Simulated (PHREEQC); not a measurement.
Consider water at 40 °C with 0.0086 mol HF, 0.0053 mol NH4HF2, 0.14 mol H2SiF6 and 0.054 mol HCl per kg of water. Closed to the air; pH follows from the charge balance.

All values are PHREEQC results (ion-association model, phreeqc.dat), not measurements.

Give the saturation index SI = log(IAP/K) of Quartz (SiO2), SiO2(a) (SiO2), before anything precipitates. Which could form?

Quartz +0.69; SiO2(a) -0.49. Supersaturated: Quartz. (pH 0.60.)

Away from 25 °C the constants follow the database's enthalpies or fits; those with neither stay at their 25 °C values. SiF6-2 is the database's only silicon fluoride.
